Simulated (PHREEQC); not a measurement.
1.3 g of hydrous ferric oxide (600 m²/g; 0.2 weak and 0.005 strong sites per Fe, Dzombak-Morel constants, diffuse double layer) in 1 kg of water with 0.001 mol/kgw of an inert sodium salt and 0.063 mmol/kgw PbCl2, 0.035 mmol/kgw ZnSO4 and 1 mmol/kgw CdCl2, at 25 °C; the pH is set by adding NaOH or the inert anion's acid. O2 is buffered at 0.21 atm. CO2 from the air is kept out. Precipitation was switched off in this run.

The series has 17 steps of pH, from 3 to 11.

All values are PHREEQC results (ion-association model, wateq4f.dat), not measurements.

Q: Near which pH is half of the Pb sorbed, and on which side is more sorbed?

A: Near pH 3.7, with more sorbed at higher pH.

Q: Near which pH is half of the S sorbed, and on which side is more sorbed?

A: Near pH 7.6, with more sorbed at lower pH.

Q: Near which pH is half of the Zn sorbed, and on which side is more sorbed?

A: Near pH 6.4, with more sorbed at higher pH.

The oxide is taken as insoluble; below pH 4 it would dissolve.
